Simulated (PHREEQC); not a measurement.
**Copper plating or etch bath: speciation**

Solution (25 °C): 0.0093 mol/kgw CuCl2, 0.00044 mol/kgw HBF4 and 0.00061 mol/kgw FeCl3. Closed to the air; pH follows from the charge balance.

Equilibrium calculation in PHREEQC: ion-association model, wateq4f.dat.

Problem. Give the saturation index SI = log(IAP/K) of Goethite (FeOOH), Atacamite (Cu2(OH)3Cl), Fe(OH)3(a) (Fe(OH)3), before anything precipitates. Which could form?

Solution. Goethite +2.98; Atacamite -5.02; Fe(OH)3(a) -2.91. Supersaturated: Goethite. (pH 2.90.)

Real BF4- forms and hydrolyses slowly; the run takes it at equilibrium. Fluoro complexes past AlF4- and FeF3 are missing from the database.

A positive SI says that a solid can form, not how fast.
